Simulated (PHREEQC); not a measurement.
Solution (64 °C): 0.22 mol SrCl2, 0.14 mol Na2SO4 and 6.9e-05 mol KCl per kg of water. Closed to the air; pH follows from the charge balance.

Model: ion-association model, phreeqc.dat, run in PHREEQC.

Each row changes one thing in this solution. Precipitation was switched off in this run.

```csv
case,ionic strength (mol/kgw),Na+ (mol/kgw),SO4-2 (mol/kgw),NaSO4- (mol/kgw),K+ (mol/kgw),KSO4- (mol/kgw),SI of Halite (NaCl),SI of Sylvite (KCl)
as made,0.775,0.265,0.0561,0.0152,6.27e-5,6.30e-6,-2.91,-6.08
Na2SO4 from 0.14 to 0.21 mol/kgw,0.873,0.386,0.0888,0.0339,6.00e-5,9.04e-6,-2.75,-6.11
temperature from 64 to 15 °C,0.805,0.265,0.0637,0.0149,6.51e-5,3.88e-6,-2.84,-5.81
Na2SO4 from 0.14 to 0.07 mol/kgw,0.701,0.136,0.0258,0.00373,6.58e-5,3.19e-6,-3.19,-6.05
SrCl2 left out,0.350,0.245,0.105,0.0349,5.43e-5,1.47e-5,-6.70,-9.87
KCl from 6.9e-05 to 0.000103 mol/kgw,0.775,0.265,0.0561,0.0152,9.36e-5,9.41e-6,-2.91,-5.91
```

The ionic strength passes 0.7 mol/kgw, the rough limit of the ion-association models, in as made; Na2SO4 from 0.14 to 0.21 mol/kgw; temperature from 64 to 15 °C; Na2SO4 from 0.14 to 0.07 mol/kgw; KCl from 6.9e-05 to 0.000103 mol/kgw. Species that the database lacks are ignored. Some of these states are supersaturated (in Celestite, for instance). Away from 25 °C the constants follow the database's enthalpies or fits; those with neither stay at their 25 °C values.
